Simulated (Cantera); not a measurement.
# Stirred combustor or abatement burner

A perfectly stirred reactor is fed with 7.75 % C₂H₄, 19.4 % O₂, 72.9 % N₂, at 55000 Pa; it is adiabatic with a 523 K inlet, and is followed from long to short residence time, starting on the burning branch (τ in s: 0.026, 0.013, 0.0064, 0.0032, 0.0016, 0.00079, 0.00039, 0.00019, 9.6e-05, 4.8e-05, 2.4e-05, 1.2e-05, 5.9e-06).

Detailed kinetics in Cantera: GRI-Mech 3.0 (53 species, 325 reactions). GRI-Mech 3.0 was tuned for natural gas; its chemistry of ethylene as a main component is partial and can be far from experiment.

```csv
τ (s),T (K),x C₂H₄,x O₂,x CH₃,x C₂H₂,x CH₂O,x CH₂,x H
0.026,2402,2.98e-6,0.00436,1.11e-6,6.90e-6,5.29e-7,5.16e-7,0.00560
0.013,2370,5.24e-6,0.00551,1.74e-6,1.03e-5,8.41e-7,8.37e-7,0.00686
0.0064,2327,9.23e-6,0.00700,2.77e-6,1.53e-5,1.32e-6,1.33e-6,0.00865
0.0032,2279,1.62e-5,0.00864,4.48e-6,2.31e-5,2.09e-6,2.07e-6,0.0108
0.0016,2228,2.93e-5,0.0103,7.60e-6,3.66e-5,3.43e-6,3.29e-6,0.0132
0.00079,2180,5.54e-5,0.0121,1.37e-5,6.21e-5,6.01e-6,5.49e-6,0.0154
0.00039,2136,0.000110,0.0140,2.59e-5,0.000113,1.12e-5,9.64e-6,0.0171
0.00019,2092,0.000233,0.0169,5.26e-5,0.000223,2.25e-5,1.81e-5,0.0178
9.6e-5,2039,0.000526,0.0220,0.000112,0.000469,4.76e-5,3.48e-5,0.0170
4.8e-5,1923,0.00164,0.0352,0.000303,0.00129,0.000129,7.27e-5,0.0135
2.4e-5,523,0.0775,0.194,<1e-12,<1e-12,<1e-12,<1e-12,<1e-12
1.2e-5,523,0.0775,0.194,<1e-12,<1e-12,<1e-12,<1e-12,<1e-12
5.9e-6,523,0.0775,0.194,<1e-12,<1e-12,<1e-12,<1e-12,<1e-12
```
x: mole fraction; the columns are a selection and need not sum to one.
